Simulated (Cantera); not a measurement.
An isothermal, constant-pressure homogeneous reactor starts with CH₄ : H₂ : O₂ = 0.0021 : 0.26 : 0.0088 (molar parts), equivalence ratio 15, at 2925 K and 100.0 Torr.

Cantera simulation using GRI-Mech 3.0 (53 species, 325 reactions); the numbers are that mechanism's predictions, not measurements. The temperature is held fixed by assumption; the heat of reaction is taken as removed at once.

x: mole fraction; the columns are a selection and need not sum to one.

```csv
t (s),x CH₄,x H₂,x O₂,x CH₂CO,x H₂O₂
2.00e-5,0.00263,0.869,[?],6.26e-7,2.53e-7
6.21e-5,0.000879,0.859,[?],1.95e-6,5.30e-10
0.000193,0.000201,0.854,[?],1.15e-6,5.32e-10
0.000599,6.20e-6,0.838,[?],3.12e-8,6.20e-10
0.00186,1.41e-11,0.792,[?],<1e-12,9.19e-10
0.00578,1.80e-12,0.712,[?],<1e-12,1.31e-9
0.0179,<1e-12,0.666,3.67e-5,<1e-12,1.46e-9
0.0557,<1e-12,0.663,3.74e-5,<1e-12,1.47e-9
0.173,<1e-12,0.663,3.74e-5,<1e-12,1.47e-9
0.537,<1e-12,0.663,3.74e-5,<1e-12,1.47e-9
1.67,<1e-12,0.663,3.74e-5,<1e-12,1.47e-9
5.18,<1e-12,0.663,3.74e-5,<1e-12,1.47e-9
16.1,<1e-12,0.663,3.74e-5,<1e-12,1.47e-9
50.0,<1e-12,0.663,3.74e-5,<1e-12,1.47e-9
```

Fill in the missing entries.


- 2.00e-5, x O₂: 0.00336
- 6.21e-5, x O₂: 2.27e-6
- 0.000193, x O₂: 2.51e-6
- 0.000599, x O₂: 3.61e-6
- 0.00186, x O₂: 8.48e-6
- 0.00578, x O₂: 2.36e-5
